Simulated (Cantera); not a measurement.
Stirred combustor or abatement burner

A perfectly stirred reactor is fed with 10.6 % C₂H₄, 18.7 % O₂, 70.6 % N₂, at 1100000 Pa; it is adiabatic with a 650 K inlet, and is followed from long to short residence time, starting on the burning branch (τ in s: 0.025, 0.011, 0.0054, 0.0025, 0.0012, 0.00054, 0.00025, 0.00012, 5.5e-05).

Detailed kinetics in Cantera: GRI-Mech 3.0 (53 species, 325 reactions). GRI-Mech 3.0 was tuned for natural gas; its chemistry of ethylene as a main component is partial and can be far from experiment.

```json
[
 {"τ (s)": "0.025", "T (K)": "2325", "x C₂H₄": "2.35e-6", "x O₂": "2.76e-5", "x NO₂": "9.44e-10", "x CO": "0.152", "x CH₂O": "6.39e-7"},
 {"τ (s)": "0.011", "T (K)": "2324", "x C₂H₄": "5.03e-6", "x O₂": "5.73e-5", "x NO₂": "1.35e-9", "x CO": "0.151", "x CH₂O": "1.26e-6"},
 {"τ (s)": "0.0054", "T (K)": "2324", "x C₂H₄": "9.69e-6", "x O₂": "0.000108", "x NO₂": "1.82e-9", "x CO": "0.150", "x CH₂O": "2.28e-6"},
 {"τ (s)": "0.0025", "T (K)": "2323", "x C₂H₄": "1.95e-5", "x O₂": "0.000213", "x NO₂": "2.49e-9", "x CO": "0.148", "x CH₂O": "4.26e-6"},
 {"τ (s)": "0.0012", "T (K)": "2321", "x C₂H₄": "3.71e-5", "x O₂": "0.000400", "x NO₂": "3.35e-9", "x CO": "0.146", "x CH₂O": "7.50e-6"},
 {"τ (s)": "0.00054", "T (K)": "2317", "x C₂H₄": "7.25e-5", "x O₂": "0.000767", "x NO₂": "4.66e-9", "x CO": "0.143", "x CH₂O": "1.33e-5"},
 {"τ (s)": "0.00025", "T (K)": "2310", "x C₂H₄": "0.000133", "x O₂": "0.00138", "x NO₂": "6.45e-9", "x CO": "0.139", "x CH₂O": "2.20e-5"},
 {"τ (s)": "0.00012", "T (K)": "2296", "x C₂H₄": "0.000234", "x O₂": "0.00235", "x NO₂": "8.73e-9", "x CO": "0.136", "x CH₂O": "3.44e-5"},
 {"τ (s)": "5.5e-5", "T (K)": "2273", "x C₂H₄": "0.000429", "x O₂": "0.00409", "x NO₂": "1.17e-8", "x CO": "0.133", "x CH₂O": "5.41e-5"}
]
```
x: mole fraction; the columns are a selection and need not sum to one.
